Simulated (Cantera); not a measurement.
# Carbon deposition, reforming and gasification: CO + NH₃ + H₂

A closed system holds: 1 mol CO, 0.96 mol NH₃, 61 mol H₂, equilibrated at 66000 Pa.

Cantera equilibrium calculation (NASA polynomials, part measured and part estimated; ideal gas, pure solids and liquids). Candidate condensed phases: C, C₆H₆, C₇H₈, C₈H₁₈, H₂O; 136 gas species. Equilibrium is a limit: real reactors are often held back by kinetics, nucleation or transport.

```
T (K)   x H₂     x CO     x CH₄     x H₂O     x N₂
-----  -----  -------  --------  --------  -------
925    0.962  0.00159    0.0145    0.0144  0.00770
975    0.965  0.00443    0.0115    0.0114  0.00766
1025   0.969  0.00794   0.00787   0.00779  0.00761
1075   0.972   0.0108   0.00498   0.00492  0.00757
1125   0.974   0.0126   0.00309   0.00305  0.00755
1175   0.975   0.0138   0.00193   0.00191  0.00753
1225   0.976   0.0144   0.00123   0.00122  0.00752
1275   0.976   0.0149  0.000809  0.000804  0.00752
1325   0.976   0.0151  0.000545  0.000543  0.00751
```
x: gas mole fraction; nothing condenses.

From 925 K to 1325 K nothing is condensed. The main C-bearing gas is CH₄ at 925 K and CO at 1325 K.
